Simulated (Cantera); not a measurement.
A Cantera script and its output.

```python
import numpy as np
import cantera as ct

gas = ct.Solution("gri30.yaml")
gas.TPX = 1600, 60000, {'C2H4': 0.027, 'O2': 0.023, 'N2': 1}
inlet = ct.Reservoir(gas, clone=True)

reactor = ct.IdealGasConstPressureReactor(gas, energy="off", clone=False)
exhaust = ct.Reservoir(gas, clone=True)
tau = [0.5, 0.25, 0.12, 0.062, 0.031, 0.015, 0.0076][0]
for a, b in ((inlet, reactor), (reactor, exhaust)):
    ct.MassFlowController(a, b, mdot=lambda t: reactor.mass / tau)
net = ct.ReactorNet([reactor])
show = ['C2H4', 'O2', 'C2H', 'CO', 'CO2', 'HO2', 'NO2']

rows = []
print(f"{'tau/s':>10s}{'T/K':>9s}" + "".join(f"{s:>11s}" for s in show))
for tau in [0.5, 0.25, 0.12, 0.062, 0.031, 0.015, 0.0076]:
    net.initial_time = 0.0
    net.advance(30 * tau)
    before = gas.X
    net.advance(40 * tau)
    drift = np.max(np.abs(gas.X - before) / (gas.X + 1e-9))
    rows.append([gas.T, *gas[show].X, drift])
    print(f"{tau:10.3e}{gas.T:9.1f}" + "".join(f"{x:11.3e}" for x in gas[show].X))
```

Output:

```
     tau/s      T/K       C2H4         O2        C2H         CO        CO2        HO2        NO2
 5.000e-01   1600.0  1.041e-04  1.982e-04  8.585e-08  2.100e-02  3.780e-03  1.716e-08  3.246e-12
 2.500e-01   1600.0  1.440e-04  2.860e-04  1.232e-07  2.042e-02  3.736e-03  2.790e-08  4.959e-12
 1.200e-01   1600.0  2.030e-04  4.122e-04  1.799e-07  2.009e-02  3.607e-03  4.584e-08  7.590e-12
 6.200e-02   1600.0  2.765e-04  5.644e-04  2.511e-07  1.999e-02  3.434e-03  7.106e-08  1.094e-11
 3.100e-02   1600.0  3.839e-04  7.773e-04  3.520e-07  2.002e-02  3.210e-03  1.128e-07  1.588e-11
 1.500e-02   1600.0  5.460e-04  1.081e-03  4.920e-07  2.015e-02  2.945e-03  1.857e-07  2.351e-11
 7.600e-03   1600.0  7.709e-04  1.472e-03  6.594e-07  2.027e-02  2.683e-03  3.053e-07  3.476e-11
```

Model: GRI-Mech 3.0 (53 species, 325 reactions), integrated in Cantera. GRI-Mech 3.0 was tuned for natural gas; its chemistry of ethylene as a main component is partial and can be far from experiment. The temperature is held fixed by assumption; the heat of reaction is taken as removed at once.
